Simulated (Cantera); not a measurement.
What does this Cantera script print?

```python
import numpy as np
import cantera as ct

gas_names = [...]  # 136 gases of nasa_gas.yaml made of C, H, N, O
cond_names = """
    C(gr) C6H6(L) C7H8(L) C8H18(L),n-octa H2O(s) H2O(L)
""".split()


# ... load() reads the species with a 1 bar reference pressure and builds the phases ...
atoms = {
    'CO': {'C': 1, 'O': 1},
    'NH3': {'N': 1, 'H': 3},
}
top_T = {'C(gr)': 4500}  # K; cautious upper limits of use, not melting points


# ... equilibrate(T, P, feed) seeds the gas with the atoms and calls Mixture.equilibrate('TP', solver="vcs", rtol=1e-11, max_steps=5000) ...
results = []
feed = {'CO': 1, 'NH3': 0.09}  # mol
T = 2075  # K
P = 13332.2  # Pa
mix = equilibrate(T, P, feed)
results.append((T, P, feed, dict(zip(mix.species_names, mix.species_moles))))
x = sorted(zip(gas.X, gas.species_names), reverse=True)
print(f"T = {T:g} K  P = {P:g} Pa  gas = {mix.phase_moles(0):.4g} mol")
print("   x: " + "  ".join(f"{s} {v:.3e}" for v, s in x if v > 0.0001))
print("   condensed (mol): " + ("  ".join(f"{mix.phase(i).name} {mix.phase_moles(i):.4g}"
      for i in range(1, mix.n_phases) if mix.phase_moles(i) > 1e-12) or "none"))
```

It prints:

```
T = 2075 K  P = 13332.2 Pa  gas = 1.181 mol
   x: CO 8.464e-01  H2 1.130e-01  N2 3.806e-02  H 2.452e-03
   condensed (mol): none
```

Method: chemical equilibrium by Gibbs-energy minimisation in Cantera with the NASA 1993 tables (ideal gas, pure condensed phases).
